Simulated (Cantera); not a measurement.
**Thermodynamics of carbothermic reduction, feed SiO₂ + CO + N₂**

A closed system holds: 1 mol SiO₂, 0.61 mol CO, 1.1 mol N₂.

Cantera equilibrium calculation (NASA polynomials, part measured and part estimated; ideal gas, pure solids and liquids). Candidate condensed phases: C, Si, SiC, SiO₂, Si₂N₂O, Si₃N₄; 34 gas species. N₂ is the only nitrogen source here; it is nearly inert below about 1500 K, so the nitride shown seldom forms there in practice. Mutual solubility and eutectic melting of coexisting phases are not modelled. The tables hold silica as quartz up to 1696 K and as liquid above; real silica turns to tridymite and cristobalite and melts near 1996 K. Kinetics and transport are ignored.

Map the stable condensed phases over T = 1077, 1127, 1177, 1227, 1277, 1327, 1377, 1427, 1477, 1527 °C and P in Pa = 10, 36, 130, 460, 1700, 6000, 22000, 77000, 280000, 1000000.


```
T in °C \ P in Pa
              10      36     130     460    1700    6000   22000   77000  280000 1000000
   1527        A       A       A       A       A       A       A       A       A       B
   1477        A       A       A       A       A       A       A       A       A       B
   1427        A       A       A       A       A       A       A       A       A       B
   1377        A       A       A       A       A       A       A       A       B       C
   1327        A       A       A       A       A       A       A       A       B       C
   1277        A       A       A       A       A       A       A       A       C       C
   1227        A       A       A       A       A       A       A       A       C       C
   1177        A       A       A       A       A       A       A       C       C       C
   1127        A       A       A       A       A       A       A       C       C       C
   1077        A       A       A       A       A       A       C       C       C       C
```
A: SiO₂; B: SiO₂ + Si₂N₂O; C: C + SiO₂.
